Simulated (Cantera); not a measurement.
Cantera run:

```python
import numpy as np
import cantera as ct

gas_names = """
    O2 N2
""".split()
cond_names = """
    B(b) BN(s) B2O3(L)
""".split()


# ... load() reads the species with a 1 bar reference pressure and builds the phases ...
species = {s.name: s for s in load("nasa_gas.yaml", gas_names) + load("nasa_condensed.yaml", cond_names)}
T = 1225
g = {n: (s.thermo.h(T) - T * s.thermo.s(T)) / (ct.gas_constant * T * np.log(10)) for n, s in species.items()}
valid = cond_names  # the entries whose range holds T


def stable(la, lb):
    # potentials (over RT ln 10) of the two non-metals from log10 p(O2) and log10 p(N2) in bar
    mu = {}
    mu["O"] = (g["O2"] + la) / 2
    mu["N"] = (g["N2"] + lb) / 2
    cost = {}
    for n in valid:
        c = species[n].composition
        cost[n] = (g[n] - sum(c.get(e, 0) * m for e, m in mu.items())) / c["B"]
    return min(cost, key=cost.get)


results = []
for lb in [1, -1.5, -4, -6.5, -9, -11.5, -14, -16.5, -19]:
    row = [stable(la, lb) for la in [-36, -33.4, -30.9, -28.3, -25.7, -23.1, -20.6, -18, -15.4, -12.9, -10.3, -7.7, -5.1, -2.6, 0]]
    results.append(row)
    print(f"{lb:6.1f}  " + " ".join(f"{valid.index(n):x}" for n in row))
print("key: " + ", ".join(f"{i:x} {n}" for i, n in enumerate(valid)))
```

Output:

```
   1.0  1 1 1 1 1 1 1 2 2 2 2 2 2 2 2
  -1.5  1 1 1 1 1 1 1 2 2 2 2 2 2 2 2
  -4.0  1 1 1 1 1 1 2 2 2 2 2 2 2 2 2
  -6.5  1 1 1 1 1 2 2 2 2 2 2 2 2 2 2
  -9.0  1 1 1 1 1 2 2 2 2 2 2 2 2 2 2
 -11.5  1 1 1 1 2 2 2 2 2 2 2 2 2 2 2
 -14.0  0 0 0 0 2 2 2 2 2 2 2 2 2 2 2
 -16.5  0 0 0 0 2 2 2 2 2 2 2 2 2 2 2
 -19.0  0 0 0 0 2 2 2 2 2 2 2 2 2 2 2
key: 0 B(b), 1 BN(s), 2 B2O3(L)
```

Source: NASA polynomial tables (part measured, part estimated), evaluated in Cantera.
